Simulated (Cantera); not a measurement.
## Premixed flame

A freely propagating, adiabatic, planar premixed flame of 7.25 % C2H6, 19.5 % O2, 73.2 % N2, unburnt at 500 K and 0.132 atm; mixture-averaged transport, grid criteria slope 0.08 and curve 0.16, no radiation.

Computed with Cantera and GRI-Mech 3.0 (53 species, 325 reactions). Burning velocities carry a grid error of a few per cent, more on coarse grids.

```
z (mm)  T (K)  u (m/s)   x C2H6     x O2    x C2H2     x CO2    x CH2O       x O
------  -----  -------  -------  -------  --------  --------  --------  --------
-6.18     500     1.12   0.0724    0.195   2.99e-8   1.01e-7   1.14e-7     <1e-8
-4.12     502     1.13   0.0721    0.194   6.75e-7   2.50e-6   2.68e-6     <1e-8
-3.09     510     1.15   0.0716    0.192   4.74e-6   1.88e-5   1.91e-5     <1e-8
-2.06     579     1.32   0.0693    0.185   5.77e-5  0.000255  0.000225   3.68e-8
-1.03    1017     2.41   0.0482    0.143  0.000747   0.00367   0.00190   3.56e-6
-0.515   1431     3.50   0.0192   0.0980   0.00197   0.00967   0.00209   6.77e-5
0        1794     4.50  0.00130   0.0505   0.00307    0.0193  0.000852  0.000570
0.515    1967     4.95  8.76e-6   0.0222   0.00125    0.0300  0.000170   0.00151
1.03     2015     5.06  1.49e-8   0.0104  0.000195    0.0394   2.22e-5   0.00208
2.06     2034     5.09    <1e-8  0.00456   2.54e-6    0.0502   2.27e-7   0.00222
4.12     2044     5.10    <1e-8  0.00343     <1e-8    0.0560     <1e-8   0.00209
8.25     2055     5.12    <1e-8  0.00313     <1e-8    0.0571     <1e-8   0.00194
16.5     2073     5.16    <1e-8  0.00279     <1e-8    0.0573     <1e-8   0.00171
```
x: mole fraction of selected species; z is measured from the peak of heat release.

```json
{
 "laminar_burning_velocity": "112 cm/s",
 "thermal_thickness": "2.06 mm",
 "peak x(C2H2)": "0.00310",
 "peak x(CH2O)": "0.00226",
 "peak x(O)": "0.00223",
 "grid_points": "164"
}
```
